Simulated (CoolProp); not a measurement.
A single-stage vapour-compression cycle with the fluid: evaporating at 289.15 K (dew point), condensing at 331.15 K (bubble point), superheat 8 K, subcooling 2 K, compressor efficiency 0.6, no pressure losses. The same conditions are run with several fluids, on thermodynamics alone (safety and materials aside).

Model: reference Helmholtz-energy equation of state of each fluid (tetrahydrofuran: Fiedler 2023; neopentane: Lemmon 2006; C3F8 (R218): Lemmon 2006; 1-butene: Lemmon 2005; cyclopropane: Polt 1992; CH2F2 (R32): Tillner-Roth 1997), in CoolProp. The equations of Platzer and Polt are older, rougher fits.

### Question
Rank tetrahydrofuran, neopentane, C3F8 (R218), 1-butene, cyclopropane, CH2F2 (R32) by cooling COP, highest first.

### Answer
tetrahydrofuran (3.74), 1-butene (3.48), cyclopropane (3.44), neopentane (3.38), CH2F2 (R32) (2.97), C3F8 (R218) (2.26)

```tsv
fluid	pressure ratio	discharge temperature (K)	refrigerating effect (kJ/kg)	volumetric capacity (kJ/m³)
tetrahydrofuran	5.42	382.7	390	164
neopentane	3.44	340.2	229	894
C3F8 (R218)	2.88	335.8	39.2	2430
1-butene	3.24	354.9	288	1570
cyclopropane	2.86	370.6	334	3560
CH2F2 (R32)	2.86	390.2	217	7390
```
